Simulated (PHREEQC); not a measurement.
Predominance of Mn at 25 °C: total Mn 7e-05 mol/kgw, C(4) 0.0011, Cl 0.0028, in an inert sodium salt; pH is set by adding NaOH or an inert acid, and the ionic strength runs from 0.022 to 0.16 mol/kgw over the map. No CO2 enters from the air. The second axis is pe, inside the stability field of water, with full redox equilibrium; C(-4) is shut off. The run lets Rhodochrosite, Pyrochroite, Pyrolusite, Manganite, Hausmannite, Bixbyite precipitate or redissolve, and no other solid.  Each point names the form that holds most of the Mn.

The numbers come from PHREEQC with the ion-association model, wateq4f.dat.

Task: Which form predominates at each of these points? (1) pH 13, pe 6.5 (Eh 0.38 V); (2) pH 13, pe -1 (Eh -0.06 V); (3) pH 1, pe 6.5 (Eh 0.38 V); (4) pH 10, pe -5.5 (Eh -0.33 V); (5) pH 13, pe 5 (Eh 0.30 V); (6) pH 13, pe -8.5 (Eh -0.50 V); (7) pH 13, pe -7 (Eh -0.41 V).

Result: (1) Pyrolusite (solid); (2) Hausmannite (solid); (3) Mn+2; (4) Rhodochrosite (solid); (5) Pyrolusite (solid); (6) Pyrochroite (solid); (7) Pyrochroite (solid).

Phases and species missing from the database can't appear, and slow reactions may keep a real system off this map.  Bromine and chlorine redox is not in the database.
